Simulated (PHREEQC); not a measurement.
Consider water at 12 °C with 19 mmol/kgw H2SO4, 0.099 mmol/kgw CuSO4 and 130 mmol/kgw MgSO4. Closed to the air; pH follows from the charge balance.

All values are PHREEQC results (ion-association model, wateq4f.dat), not measurements.

```
quantity                         before   after
-------------------------------  ------  ------
pH                                 1.91    1.82
ionic strength (mol/kgw)          0.291   0.626
Mg+2 (mol/kgw)                   0.0697  0.0898
SO4-2 (mol/kgw)                  0.0664  0.0546
MgSO4 (mol/kgw)                  0.0603  0.0402
HSO4- (mol/kgw)                  0.0223  0.0181
SI of Epsomite (MgSO4:7H2O)       -1.19   -1.35
SI of Chalcanthite (CuSO4:5H2O)   -3.89   -4.08
```

### Question
Which change was made?
A. H2SO4 from 0.019 to 0.0095 mol/kgw
B. CuSO4 from 9.9e-05 to 0.00099 mol/kgw
C. 0.13 mol/kgw SrBr2 added
D. H2SO4 from 0.019 to 0.0038 mol/kgw
E. diluted 10-fold with water

### Answer
C, 0.13 mol/kgw SrBr2 added

No solid was allowed to form. Some of these states are supersaturated (in Celestite, for instance). At this temperature some constants are extrapolated from 25 °C, and those without enthalpy data are left unchanged.
